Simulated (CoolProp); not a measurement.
Acetone at 298.15 K and 0.0186 MPa is compressed adiabatically to 0.0462 MPa with isentropic efficiency 0.85. Each further row changes one setting.

Model: reference Helmholtz-energy equation of state, Lemmon 2006, in CoolProp. It is a short technical equation, of lower accuracy than the large ones.

| case | work (kJ/kg) | final temperature (K) | final density (kg/m³) |
|---|---|---|---|
| as stated | 47.2 | 334.5 | 0.986 |
| efficiency 1 | 40.1 | 329.6 | 1.00 |
| efficiency 0.65 | 61.7 | 344.3 | 0.955 |
